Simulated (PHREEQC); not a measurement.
PHREEQC input (ion-association model, wateq4f.dat):

```
SOLUTION 1
  temp 25
  units mol/kgw
  pH 7 charge
  F 0.076869
  Cs 6.9e-05
  Si 0.0028
END
```

Output (species under 1e-08 mol/kgw left out):

```
Initial solution 1.

-----------------------------Solution composition------------------------------

	Elements           Molality       Moles

	Cs                6.900e-05   6.900e-05
	F                 7.687e-02   7.687e-02
	Si                2.800e-03   2.800e-03

----------------------------Description of solution----------------------------

                                       pH  =   2.047      Charge balance
                                       pe  =   4.000
                        Activity of water  =   0.999
                 Ionic strength (mol/kgw)  =   1.278e-02
                       Mass of water (kg)  =   1.000e+00
                 Total alkalinity (eq/kg)  =  -7.680e-02
                       Temperature (°C)  =  25.00
                  Electrical balance (eq)  =  -2.635e-11
 Percent error, 100*(Cat-|An|)/(Cat+|An|)  =  -0.00
                               Iterations  =  14
                                  Total H  = 1.110780e+02
                                  Total O  = 5.550622e+01

----------------------------Distribution of species----------------------------

                                               Log       Log       Log    mole V
   Species          Molality    Activity  Molality  Activity     Gamma  cm³/mol

   H+              9.914e-03   8.975e-03    -2.004    -2.047    -0.043      0.00
   H2O             5.551e+01   9.989e-01     1.744    -0.000     0.000     18.07
Cs            6.900e-05
   Cs+             6.900e-05   6.152e-05    -4.161    -4.211    -0.050     (0)
F             7.687e-02
   HF              4.463e-02   4.476e-02    -1.350    -1.349     0.001     (0)
   H2F2            5.206e-03   5.222e-03    -2.283    -2.282     0.001     (0)
   F-              3.740e-03   3.326e-03    -2.427    -2.478    -0.051     (0)
   SiF6-2          2.800e-03   1.789e-03    -2.553    -2.747    -0.195     (0)
   HF2-            6.424e-04   5.712e-04    -3.192    -3.243    -0.051     (0)
Si            2.800e-03
   SiF6-2          2.800e-03   1.789e-03    -2.553    -2.747    -0.195     (0)

------------------------------Saturation indices-------------------------------

  Phase               SI** log IAP   log K(298 K,   1 atm)

  Chalcedony       -6.32     -9.87   -3.55  SiO2
  Cristobalite     -6.28     -9.87   -3.59  SiO2
  H2(g)           -12.09    -15.24   -3.15  H2
  H2O(g)           -1.51     -0.00    1.51  H2O
  O2(g)           -59.00    -61.89   -2.89  O2
  Quartz           -5.89     -9.87   -3.98  SiO2
  Silicagel        -6.85     -9.87   -3.02  SiO2
  SiO2(a)          -7.16     -9.87   -2.71  SiO2

**For a gas, SI = log10(fugacity). Fugacity = pressure * phi / 1 atm.
  For ideal gases, phi = 1.
```

Precipitation was switched off in this run. Species that the database lacks are ignored. wateq4f.dat counts part of the HF as a dimer, H2F2, which phreeqc.dat doesn't know; its constant is uncertain. SiF6-2 is the database's only silicon fluoride. Rows of some solids may be left out of the saturation table. The pe isn't typed and stays at its default of 4, so the indices of metals, sulfur and redox gases mean little.
